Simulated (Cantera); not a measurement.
## Ignition delay

Mixture: C2H4 : O2 : N2 = 1 : 6.67 : 25.1 (molar parts), equivalence ratio 0.45, at 1.10 bar, adiabatic and at constant pressure. Ignition delay is the time to a rise of 400 K.

Detailed kinetics in Cantera: GRI-Mech 3.0 (53 species, 325 reactions). GRI-Mech 3.0 was tuned for natural gas; its chemistry of ethylene as a main component is partial and can be far from experiment.

```json
[
 {"T0 (K)": "1125", "delay (ms)": "2.11"},
 {"T0 (K)": "1175", "delay (ms)": "0.547"},
 {"T0 (K)": "1225", "delay (ms)": "0.245"},
 {"T0 (K)": "1275", "delay (ms)": "0.147"},
 {"T0 (K)": "1325", "delay (ms)": "0.101"},
 {"T0 (K)": "1375", "delay (ms)": "0.0743"},
 {"T0 (K)": "1425", "delay (ms)": "0.0573"}
]
```

The apparent activation energy between 1325 and 1425 K is 89 kJ/mol.
